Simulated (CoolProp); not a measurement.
Vapour-liquid equilibrium of R134a (1) + CF3OCH3 (HFE-143m) (2) at 323.5 K; x and y are mole fractions of (1).

Model: multi-fluid Helmholtz-energy mixture model, Tillner-Roth 1994 and Akasaka 2012; pair parameters Bell 2016, in CoolProp.

```
x     bubble pressure (kPa)  y at the bubble point  dew pressure at overall composition x (kPa)  liquid density (mol/L)
----  ---------------------  ---------------------  -------------------------------------------  ----------------------
0.05                   1147                  0.058                                         1145                   10.02
0.15                   1172                  0.169                                         1168                   10.09
0.25                   1195                  0.276                                         1190                   10.16
0.35                   1217                  0.379                                         1211                   10.23
0.45                   1238                  0.479                                         1232                   10.31
0.55                   1257                  0.576                                         1252                   10.39
0.65                   1275                  0.672                                         1271                   10.47
0.75                   1292                  0.767                                         1289                   10.56
0.85                   1307                  0.861                                         1306                   10.65
0.95                   1322                  0.954                                         1322                   10.74
```

No azeotrope shows between x = 0.05 and 0.95.

Pair parameters are fitted to limited data, so mixtures are less certain than the pure fluids.
